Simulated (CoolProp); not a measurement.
R1234ze(E) at 371.3 K and 11.3 MPa flows at 6.8 m/s in a round tube of 4.6 mm bore and 15 µm roughness, fully developed (64/Re and Nu = 3.66 if laminar; Colebrook and Gnielinski if turbulent). Each further row changes one setting.

Values from CoolProp's reference Helmholtz-energy equation of state, Thol 2016.

```json
[
 {"case": "as stated", "Reynolds number": "281000", "Darcy friction factor": "0.0272", "pressure drop (Pa/m)": "135000", "heat-transfer coefficient (W/(m² K))": "20400", "mass flow (kg/h)": "400"},
 {"case": "velocity 13.6 m/s", "Reynolds number": "562000", "Darcy friction factor": "0.0270", "pressure drop (Pa/m)": "534000", "heat-transfer coefficient (W/(m² K))": "40600", "mass flow (kg/h)": "800"},
 {"case": "diameter 9.2 mm", "Reynolds number": "562000", "Darcy friction factor": "0.0226", "pressure drop (Pa/m)": "55800", "heat-transfer coefficient (W/(m² K))": "17600", "mass flow (kg/h)": "1600"}
]
```

Viscosity comes from a separate model (Bell 2016), an estimate that may be off by 10 % or more. Thermal conductivity comes from a separate model (Perkins 2011).
